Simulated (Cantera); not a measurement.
What does this Cantera script print?

```python
import numpy as np
import cantera as ct

gas_names = """
    C CH CH2 CH3 CH2OH CH3O CH4 CH3OH CN CO CO2 COOH C2 C2H CHCO,ketyl C2H2,acetylene C2H2,vinylidene
    CH2CO,ketene C2H3,vinyl CH3CN CH3CO,acetyl C2H4 C2H4O,ethylen CH3CHO,ethanal CH3COOH (HCOOH)2 C2H5
    C2H6 CH3OCH3 C2H5OH CCN CNC C2N2 C2O C3 C3H3,propargyl C3H4,allene C3H4,propyne C3H4,cyclo-
    C3H5,allyl C3H6,propylene C3H6,cyclo- C3H6O C3H7,n-propyl C3H7,i-propyl C3H8 C3H8O,1propanol
    C3H8O,2propanol C3O2 C4 C4H2 C4H4,1,3-cyclo- C4H6,butadiene C4H6,2-butyne C4H6,cyclo- C4H8,1-butene
    C4H8,cis2-buten C4H8,tr2-butene C4H8,isobutene C4H8,cyclo- (CH3COOH)2 C4H9,n-butyl C4H9,i-butyl
    C4H9,s-butyl C4H9,t-butyl C4H10,isobutane C4H10,n-butane C4N2 C5 C5H6,1,3cyclo- C5H8,cyclo-
    C5H10,1-pentene C5H10,cyclo- C5H11,pentyl C5H11,t-pentyl C5H12,n-pentane C5H12,i-pentane
    CH3C(CH3)2CH3 C6H2 C6H5,phenyl C6H5O,phenoxy C6H6 C6H5OH,phenol C6H10,cyclo- C6H12,1-hexene
    C6H12,cyclo- C6H13,n-hexyl C7H7,benzyl C7H8 C7H8O,cresol C7H14,1-heptene C7H15,n-heptyl
    C7H16,n-heptane C8H8,styrene C8H10,ethylbenz C8H16,1-octene C8H17,n-octyl C8H18,isooctane
    C8H18,n-octane C9H19,n-nonyl C10H8,naphthale C10H21,n-decyl C12H9,o-bipheny C12H10,bipheny H HCN HCO
    HCCN HNC HNCO HNO HNO2 HNO3 HO2 H2 HCHO,formaldehy HCOOH H2O H2O2 N NCO NH NH2 NH3 NH2OH NO NO2 NO3
    N2 N2H2 N2H4 N2O O OH O2 O3
""".split()
cond_names = """
    C(gr) C6H6(L) C7H8(L) C8H18(L),n-octa H2O(s) H2O(L)
""".split()


def load(file, names, dense=False):
    # The tables refer to 1 bar. Condensed volumes are neglected.
    table = {s.name: s for s in ct.Species.list_from_file(file)}
    out = []
    for n in names:
        d = dict(table[n].input_data)
        d["thermo"] = dict(d["thermo"], **{"reference-pressure": 1e5})
        if dense:
            d["equation-of-state"] = {"model": "constant-volume", "density": "1e6 g/cm^3"}
        out.append(ct.Species.from_dict(d))
    return out


gas = ct.Solution(thermo="ideal-gas", species=load("nasa_gas.yaml", gas_names))
cond = {s.name: ct.Solution(thermo="fixed-stoichiometry", species=[s], name=s.name)
        for s in load("nasa_condensed.yaml", cond_names, dense=True)}
atoms = {
    'CH4': {'C': 1, 'H': 4},
    'NH3': {'N': 1, 'H': 3},
    'H2O': {'H': 2, 'O': 1},
}
top_T = {'C(gr)': 4500}  # K; cautious upper limits of use, not melting points


def equilibrate(T, P, feed):
    n = {}
    for name, mol in feed.items():
        for a, k in atoms[name].items():
            n[a] = n.get(a, 0.0) + k * mol
    gas.TPX = T, P, n
    mass = sum(n.values()) * gas.mean_molecular_weight
    gas.equilibrate("TP")
    valid = [c for c in cond.values() if c.min_temp <= T <= top_T.get(c.name, c.max_temp)]
    mix = ct.Mixture([(gas, mass / gas.mean_molecular_weight)] + [(c, 0.0) for c in valid])
    mix.T, mix.P = T, P
    mix.equilibrate("TP", solver="vcs", rtol=1e-11, max_steps=5000)
    return mix


results = []
T = 1048  # K
P = 270000  # Pa
for m in [0.12, 0.16, 0.23, 0.33, 0.47, 0.67, 0.95, 1.3, 1.9, 2.7]:
    feed = {'CH4': 1, 'NH3': m, 'H2O': 0.32}  # mol
    mix = equilibrate(T, P, feed)
    results.append((T, P, feed, dict(zip(mix.species_names, mix.species_moles))))

top = {s: max(r[3][s] / sum(r[3][g] for g in gas_names) for r in results) for s in gas_names}
cols = sorted((s for s in top if top[s] > 1e-06), key=lambda s: -top[s])[:7]
seen = [c for c in cond_names if any(r[3].get(c, 0) > 1e-12 for r in results)]
print("log10 of partial pressures in bar; condensed amounts in mol")
print(f"{'n(NH3)':>10s}" + "".join(f"{s[:9]:>10s}" for s in cols + seen))
for T, P, feed, n in results:
    ng = sum(n[g] for g in gas_names)
    print(f"{feed['NH3']:10.4g}" + "".join(f"{np.log10(max(n[s] / ng * P / 1e5, 1e-99)):10.3f}" for s in cols)
          + "".join(f"{n.get(c, 0):10.4g}" for c in seen))
```

It prints:

```
log10 of partial pressures in bar; condensed amounts in mol
    n(NH3)        H2        N2       CH4        CO       H2O       CO2       NH3     C(gr)
      0.12     0.314    -1.198    -0.605    -0.642    -1.057    -1.939    -3.495    0.5394
      0.16     0.312    -1.086    -0.609    -0.654    -1.070    -1.962    -3.441     0.534
      0.23     0.310    -0.949    -0.614    -0.673    -1.092    -2.000    -3.377    0.5245
      0.33     0.306    -0.821    -0.621    -0.699    -1.121    -2.052    -3.318     0.511
      0.47     0.302    -0.705    -0.629    -0.733    -1.159    -2.120    -3.266    0.4922
      0.67     0.297    -0.599    -0.639    -0.778    -1.209    -2.209    -3.220    0.4656
      0.95     0.292    -0.506    -0.650    -0.833    -1.269    -2.320    -3.182    0.4284
       1.3     0.287    -0.434    -0.660    -0.893    -1.335    -2.441    -3.154    0.3822
       1.9     0.280    -0.361    -0.673    -0.981    -1.428    -2.615    -3.127    0.3034
       2.7     0.275    -0.307    -0.684    -1.075    -1.528    -2.803    -3.108    0.1987
```

These are equilibrium values from Cantera (NASA tables, ideal gas, pure condensed phases), not measurements of a reactor.
